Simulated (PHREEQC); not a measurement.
PHREEQC input (ion-association model, phreeqc.dat):

```
SOLUTION 1
  temp 20
  pressure 50
  units mmol/kgw
  pH 7 charge
  F 1.55
  Na 0.05
  C(4) 1 CO2(g) -2
END
```

Output:

```
Initial solution 1.

-----------------------------Solution composition------------------------------

	Elements           Molality       Moles

	C(4)              3.655e-04   3.655e-04  Equilibrium with CO2(g)
	F                 1.550e-03   1.550e-03
	Na                5.000e-05   5.000e-05

----------------------------Description of solution----------------------------

                                       pH  =   3.138      Charge balance
                                       pe  =   4.000
    Specific Conductance (µS/cm,  20°C)  = 268
                        Density (g/cm³)  =   1.00047
                               Volume (L)  =   0.99957
                        Activity of water  =   1.000
                 Ionic strength (mol/kgw)  =   7.993e-04
                       Mass of water (kg)  =   1.000e+00
                 Total alkalinity (eq/kg)  =  -1.500e-03
                       Total CO2 (mol/kg)  =   3.655e-04
                       Temperature (°C)  =  20.00
                           Pressure (atm)  = 50.00
                  Electrical balance (eq)  =   7.998e-19
 Percent error, 100*(Cat-|An|)/(Cat+|An|)  =   0.00
                               Iterations  =   8
                                  Total H  = 1.110139e+02
                                  Total O  = 5.550695e+01

----------------------------Distribution of species----------------------------

                                               Log       Log       Log    mole V
   Species          Molality    Activity  Molality  Activity     Gamma  cm³/mol

   H+              7.493e-04   7.270e-04    -3.125    -3.138    -0.013      0.00
   OH-             1.017e-11   9.850e-12   -10.993   -11.007    -0.014     -4.08
   H2O             5.551e+01   1.000e+00     1.744    -0.000     0.000     18.01
C(4)          3.655e-04
   CO2             3.652e-04   3.653e-04    -3.437    -3.437     0.000     34.17
   HCO3-           2.278e-07   2.207e-07    -6.643    -6.656    -0.014     24.32
   (CO2)2          2.066e-09   2.067e-09    -8.685    -8.685     0.000     68.34
   NaHCO3          6.455e-12   6.457e-12   -11.190   -11.190     0.000      1.80
   CO3-2           1.539e-14   1.358e-14   -13.813   -13.867    -0.054     -5.30
   NaCO3-          9.667e-18   9.366e-18   -17.015   -17.028    -0.014     -1.02
F             1.550e-03
   F-              7.969e-04   7.720e-04    -3.099    -3.112    -0.014     -1.25
   HF              7.487e-04   7.489e-04    -3.126    -3.126     0.000     12.37
   HF2-            2.148e-06   2.081e-06    -5.668    -5.682    -0.014     21.83
   NaF             2.107e-08   2.108e-08    -7.676    -7.676     0.000      7.22
H(0)          7.425e-18
   H2              3.712e-18   3.713e-18   -17.430   -17.430     0.000     28.59
Na            5.000e-05
   Na+             4.998e-05   4.843e-05    -4.301    -4.315    -0.014     -1.60
   NaF             2.107e-08   2.108e-08    -7.676    -7.676     0.000      7.22
   NaHCO3          6.455e-12   6.457e-12   -11.190   -11.190     0.000      1.80
   NaCO3-          9.667e-18   9.366e-18   -17.015   -17.028    -0.014     -1.02
   NaOH            4.714e-26   4.715e-26   -25.327   -25.327     0.000     (0)
O(0)          0.000e+00
   O2              0.000e+00   0.000e+00   -59.206   -59.206     0.000     29.92

------------------------------Saturation indices-------------------------------

  Phase               SI** log IAP   log K(293 K,  50 atm)

  CO2(g)           -2.00     -3.44   -1.44  CO2	 Pressure   0.0 atm, phi 1.000
  H2(g)           -14.32    -17.43   -3.11  H2
  H2O(g)           -1.62     -0.00    1.62  H2O
  O2(g)           -56.33    -59.21   -2.88  O2

**For a gas, SI = log10(fugacity). Fugacity = pressure * phi / 1 atm.
  For ideal gases, phi = 1.
```

Precipitation was switched off in this run. Complexes and solids missing from the database can't appear. Under pressure, the constants of complexes without a molar volume in the database are unreliable. Rows of some solids may be left out of the saturation table. The pe isn't typed and stays at its default of 4, so the indices of metals, sulfur and redox gases mean little. Solids without a molar volume get a wrong pressure term in the table.
